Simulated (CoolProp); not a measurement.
The fluid at 293.15 K and 0.504 MPa flows at 3.9 m/s in a round tube of 50 mm bore and 45 µm roughness, fully developed (64/Re and Nu = 3.66 if laminar; Colebrook and Gnielinski if turbulent). The same conditions are run with several fluids, on thermodynamics alone (safety and materials aside).

Model: reference Helmholtz-energy equation of state of each fluid (c-C4F8 (RC318): Platzer 1990; R123: Younglove 1994; R142b: Lemmon 2006; n-dodecane: Lemmon 2004; n-nonane: Lemmon 2006), in CoolProp. The equations of Platzer and Polt are older, rougher fits.

Task: Rank c-C4F8 (RC318), R123, R142b, n-dodecane, n-nonane by Reynolds number, highest first.

Result: R142b (900000), c-C4F8 (RC318) (755000), R123 (647000), n-nonane (200000), n-dodecane (97700)

| fluid | Darcy friction factor | pressure drop (Pa/m) | heat-transfer coefficient (W/(m² K)) | mass flow (kg/h) |
|---|---|---|---|---|
| c-C4F8 (RC318) | 0.0196 | 4530 | 6240 | 41900 |
| R123 | 0.0196 | 4420 | 5970 | 40700 |
| R142b | 0.0195 | 3340 | 7310 | 31000 |
| n-dodecane | 0.0219 | 2500 | 2960 | 20700 |
| n-nonane | 0.0206 | 2250 | 4220 | 19800 |

Transport values come from each fluid's own correlations; those of c-C4F8 (RC318), R142b are estimates that may be off by 10 % or more.
